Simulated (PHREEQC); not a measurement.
## Brine: speciation

Make-up at 25 °C: 0.26 mol Na2CO3 and 0.008 mol NaBr per kg of water. Closed to the air; pH follows from the charge balance.

The numbers come from PHREEQC with the Pitzer model, pitzer.dat.

Task: Give the saturation index SI = log(IAP/K) of Trona (Na3H(CO3)2:2H2O), Natron (Na2CO3:10H2O), Nahcolite (NaHCO3), before anything precipitates. Which could form?

Result: Trona -4.51; Natron -1.68; Nahcolite -2.68. All of them are undersaturated. (pH 11.47.)
